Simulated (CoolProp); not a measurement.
The fluid at 298.15 K and 0.362 MPa expands adiabatically to 0.0811 MPa with isentropic efficiency 0.8. The same conditions are run with several fluids, on thermodynamics alone (safety and materials aside).

The numbers come from the reference Helmholtz-energy equation of state of each fluid (chloromethane (R40): Thol 2014; ethane: Bücker 2006; oxygen: Schmidt 1985; R134a: Tillner-Roth 1994; CHF3 (R23): Penoncello 2003) in CoolProp.

```json
[
 {"fluid": "chloromethane (R40)", "work (kJ/kg)": "48.6", "final temperature (K)": "244.2", "final phase": "two-phase, vapour fraction 0.968", "final density (kg/m³)": "2.15"},
 {"fluid": "ethane", "work (kJ/kg)": "85.3", "final temperature (K)": "243.2", "final phase": "gas", "final density (kg/m³)": "1.22"},
 {"fluid": "oxygen", "work (kJ/kg)": "75.3", "final temperature (K)": "215.2", "final phase": "gas", "final density (kg/m³)": "1.45"},
 {"fluid": "R134a", "work (kJ/kg)": "25.4", "final temperature (K)": "260.4", "final phase": "gas", "final density (kg/m³)": "3.93"},
 {"fluid": "CHF3 (R23)", "work (kJ/kg)": "36.5", "final temperature (K)": "242.1", "final phase": "gas", "final density (kg/m³)": "2.86"}
]
```
